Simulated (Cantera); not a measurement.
SiC + C + N2 (sublimation and decomposition of ceramics)

Input: 1 mol SiC, 0.0069 mol C, 7.7 mol N2.

Cantera equilibrium calculation (NASA polynomials, part measured and part estimated; ideal gas, pure solids and liquids). Candidate condensed phases: C, Si, SiC, Si3N4; 20 gas species. N2 is the only nitrogen source here; it is nearly inert below about 1500 K, so the nitride shown seldom forms there in practice. The numbers say what is thermodynamically allowed, not how fast it happens.

Stable condensed phases:

```
T in K \ P in Pa
               1     7.2      52     370    2700   19000  140000 1000000
   2600        A       A       B       B       B       C       C       C
   2450        A       B       B       B       C       C       C       C
   2300        B       B       B       C       C       C       C       C
   2150        B       B       C       C       C       C       C       C
   2000        B       C       C       C       C       C       C       C
   1850        C       C       C       C       C       C       C       D
   1700        C       C       C       C       C       C       D       D
   1550        C       C       C       C       C       D       D       D
   1400        C       C       C       C       D       D       D       D
```

A: gas only; B: C; C: C + SiC; D: C + Si3N4.
